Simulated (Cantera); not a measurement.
Cantera with NASA thermochemical tables; ideal gases at 1 bar, condensed phases pure. Values are per mole of reaction as written; species without (g) are pure solids or liquids, kept so even where they would boil at 1 bar.

Q: Between 748 and 998 K, where is each reaction favourable under standard conditions?
- BaO + 2 NF3(g) → 3 F2(g) + Ba + N2O(g)

A: 
- BaO + 2 NF3(g) → 3 F2(g) + Ba + N2O(g): ΔG° is 672 kJ at 748 K and 599 kJ at 998 K; it stays positive (K < 1). ΔH° is 887 kJ and ΔS° 289 J/K at 998 K.
